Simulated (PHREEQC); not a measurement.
**Buffer: an equilibrium model**

Consider water at 25 °C with 0.024 mol NaHCO3 and 0.024 mol Na2CO3 per kg of water. Closed to the air; pH follows from the charge balance.

Model: Pitzer model, pitzer.dat, run in PHREEQC.

Give the saturation index SI = log(IAP/K) of Nahcolite (NaHCO3), Natron (Na2CO3:10H2O), before anything precipitates. Which could form?

Nahcolite -2.53; Natron -3.77. All of them are undersaturated. (pH 9.94.)
